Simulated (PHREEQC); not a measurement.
30 mol of SiO2(a) (SiO2) is brought to equilibrium with 1 kg of water, at several temperatures. CO2 from the air is kept out. Names ending in (a), (am) or -a are amorphous solids. The run lets SiO2(a) precipitate or redissolve, and no other solid.

Computed with PHREEQC (Pitzer model, pitzer.dat).

```json
[
 {"T (°C)": "5", "pH": "6.51", "dissolved Si (mol/kgw)": "0.00141", "H4SiO4 (mol/kgw)": "0.00141"},
 {"T (°C)": "11", "pH": "___", "dissolved Si (mol/kgw)": "0.00162", "H4SiO4 (mol/kgw)": "0.00162"},
 {"T (°C)": "17", "pH": "6.34", "dissolved Si (mol/kgw)": "0.00185", "H4SiO4 (mol/kgw)": "0.00185"},
 {"T (°C)": "23", "pH": "6.26", "dissolved Si (mol/kgw)": "0.00209", "H4SiO4 (mol/kgw)": "0.00209"},
 {"T (°C)": "29", "pH": "___", "dissolved Si (mol/kgw)": "0.00236", "H4SiO4 (mol/kgw)": "0.00236"},
 {"T (°C)": "35", "pH": "6.13", "dissolved Si (mol/kgw)": "0.00264", "H4SiO4 (mol/kgw)": "0.00264"},
 {"T (°C)": "41", "pH": "6.06", "dissolved Si (mol/kgw)": "0.00294", "H4SiO4 (mol/kgw)": "0.00294"},
 {"T (°C)": "47", "pH": "6.00", "dissolved Si (mol/kgw)": "0.00326", "H4SiO4 (mol/kgw)": "0.00326"},
 {"T (°C)": "53", "pH": "5.95", "dissolved Si (mol/kgw)": "0.00360", "H4SiO4 (mol/kgw)": "0.00359"},
 {"T (°C)": "59", "pH": "___", "dissolved Si (mol/kgw)": "0.00395", "H4SiO4 (mol/kgw)": "0.00395"},
 {"T (°C)": "65", "pH": "5.85", "dissolved Si (mol/kgw)": "0.00431", "H4SiO4 (mol/kgw)": "0.00431"},
 {"T (°C)": "71", "pH": "5.80", "dissolved Si (mol/kgw)": "0.00470", "H4SiO4 (mol/kgw)": "0.00470"},
 {"T (°C)": "77", "pH": "___", "dissolved Si (mol/kgw)": "0.00509", "H4SiO4 (mol/kgw)": "0.00509"},
 {"T (°C)": "83", "pH": "___", "dissolved Si (mol/kgw)": "0.00551", "H4SiO4 (mol/kgw)": "0.00550"},
 {"T (°C)": "89", "pH": "5.68", "dissolved Si (mol/kgw)": "0.00593", "H4SiO4 (mol/kgw)": "0.00593"},
 {"T (°C)": "95", "pH": "5.64", "dissolved Si (mol/kgw)": "0.00637", "H4SiO4 (mol/kgw)": "0.00637"}
]
```

Complete the blanks.


- 11, pH: 6.42
- 29, pH: 6.19
- 59, pH: 5.90
- 77, pH: 5.76
- 83, pH: 5.72

Species that the database lacks are ignored. Constants without temperature data keep their 25 °C values here.
